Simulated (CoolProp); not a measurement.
A single-stage vapour-compression cycle with the fluid: evaporating at 267.15 K (dew point), condensing at 299.15 K (bubble point), superheat 5 K, subcooling 5 K, compressor efficiency 0.65, no pressure losses. The same conditions are run with several fluids, on thermodynamics alone (safety and materials aside).

The numbers come from the reference Helmholtz-energy equation of state of each fluid (R410A: Lemmon 2003; n-perfluorobutane: Gao 2022; nitrous oxide: Lemmon 2006; c-C4F8 (RC318): Platzer 1990; n-pentane: Thol 2019; R1123: Akasaka 2020) in CoolProp. The equations of Platzer and Polt are older, rougher fits. Blends and air are pseudo-pure fits.

### Question
Rank R410A, n-perfluorobutane, nitrous oxide, c-C4F8 (RC318), n-pentane, R1123 by cooling COP, highest first.

### Answer
n-pentane (5.03), c-C4F8 (RC318) (4.73), R410A (4.63), n-perfluorobutane (4.56), R1123 (4.45), nitrous oxide (3.82)

```json
[
 {"fluid": "R410A", "pressure ratio": "2.59", "discharge temperature (K)": "331.7", "refrigerating effect (kJ/kg)": "192", "volumetric capacity (kJ/m³)": "4660"},
 {"fluid": "n-perfluorobutane", "pressure ratio": "3.20", "discharge temperature (K)": "299.2", "refrigerating effect (kJ/kg)": "72.8", "volumetric capacity (kJ/m³)": "687"},
 {"fluid": "nitrous oxide", "pressure ratio": "2.17", "discharge temperature (K)": "341.5", "refrigerating effect (kJ/kg)": "192", "volumetric capacity (kJ/m³)": "13100"},
 {"fluid": "c-C4F8 (RC318)", "pressure ratio": "3.19", "discharge temperature (K)": "301.0", "refrigerating effect (kJ/kg)": "91.5", "volumetric capacity (kJ/m³)": "854"},
 {"fluid": "n-pentane", "pressure ratio": "3.84", "discharge temperature (K)": "314.2", "refrigerating effect (kJ/kg)": "336", "volumetric capacity (kJ/m³)": "201"},
 {"fluid": "R1123", "pressure ratio": "2.40", "discharge temperature (K)": "322.2", "refrigerating effect (kJ/kg)": "142", "volumetric capacity (kJ/m³)": "5520"}
]
```

The compression ends wet for: n-perfluorobutane.
